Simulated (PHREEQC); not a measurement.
Part of a PHREEQC output (ion-association model, phreeqc.dat) (species under 1e-09 mol/kgw left out):

```
Initial solution 1.

-----------------------------Solution composition------------------------------

	Elements           Molality       Moles

	F                 1.020e-02   1.020e-02
	N(-3)             3.800e-03   3.800e-03
	P                 1.300e-03   1.300e-03
	S(6)              1.800e-02   1.800e-02
	Si                1.300e-03   1.300e-03

----------------------------Description of solution----------------------------

                                       pH  =   1.659      Charge balance
                                       pe  =   4.000
    Specific Conductance (µS/cm,  20°C)  = 8479
                        Density (g/cm³)  =   0.99968
                               Volume (L)  =   1.00253
                        Activity of water  =   0.999
                 Ionic strength (mol/kgw)  =   3.831e-02
                       Mass of water (kg)  =   1.000e+00
                 Total alkalinity (eq/kg)  =  -4.370e-02
                       Temperature (°C)  =  20.00
                  Electrical balance (eq)  =   3.328e-14
 Percent error, 100*(Cat-|An|)/(Cat+|An|)  =   0.00
                               Iterations  =  14
                                  Total H  = 1.110707e+02
                                  Total O  = 5.558440e+01

----------------------------Distribution of species----------------------------

                                               Log       Log       Log    mole V
   Species          Molality    Activity  Molality  Activity     Gamma  cm³/mol

   H+              2.533e-02   2.192e-02    -1.596    -1.659    -0.063      0.00
   H2O             5.551e+01   9.991e-01     1.744    -0.000     0.000     18.05
F             1.020e-02
   HF              3.723e-03   3.756e-03    -2.429    -2.425     0.004     12.26
   SiF6-2          1.054e-03   5.283e-04    -2.977    -3.277    -0.300     42.82
   F-              1.505e-04   1.249e-04    -3.823    -3.903    -0.081     -1.24
   HF2-            2.061e-06   1.726e-06    -5.686    -5.763    -0.077     21.96
N(-3)         3.800e-03
   NH4+            3.610e-03   2.967e-03    -2.442    -2.528    -0.085     17.92
   NH4SO4-         1.895e-04   1.587e-04    -3.722    -3.799    -0.077     36.27
P             1.300e-03
   H3PO4           9.330e-04   9.412e-04    -3.030    -3.026     0.004     47.12
   H2PO4-          3.670e-04   3.099e-04    -3.435    -3.509    -0.074     33.51
   HPO4-2          1.701e-09   8.530e-10    -8.769    -9.069    -0.300      7.45
S(6)          1.800e-02
   HSO4-           9.498e-03   7.955e-03    -2.022    -2.099    -0.077     40.05
   SO4-2           8.313e-03   4.153e-03    -2.080    -2.382    -0.301     14.39
   NH4SO4-         1.895e-04   1.587e-04    -3.722    -3.799    -0.077     36.27
Si            1.300e-03
   SiF6-2          1.054e-03   5.283e-04    -2.977    -3.277    -0.300     42.82
   H4SiO4          2.463e-04   2.485e-04    -3.609    -3.605     0.004     52.53

------------------------------Saturation indices-------------------------------

  Phase               SI** log IAP   log K(293 K,   1 atm)

  Chalcedony        0.01     -3.60   -3.61  SiO2
  H2(g)           -11.36    -14.45   -3.09  H2
  H2O(g)           -1.63     -0.00    1.63  H2O
  NH3(g)          -12.17    -10.27    1.90  NH3
  O2(g)           -62.28    -65.13   -2.85  O2
  Quartz            0.45     -3.60   -4.06  SiO2
  SiO2(a)          -0.85     -3.60   -2.75  SiO2

**For a gas, SI = log10(fugacity). Fugacity = pressure * phi / 1 atm.
  For ideal gases, phi = 1.
```

What share of the F does its main species hold, and what mean charge does dissolved F carry?

SiF6-2 holds 62 % of the F; over all its species the charge per F is -0.22.

Precipitation was switched off in this run. Saturation is exceeded, for instance for Quartz (slow to form); the values hold only as long as no solid forms. SiF6-2 is the database's only silicon fluoride. Rows of some solids may be left out of the saturation table. The pe isn't typed and stays at its default of 4, so the indices of metals, sulfur and redox gases mean little. The printed conductance leaves out ions that have no diffusion coefficient in the database.
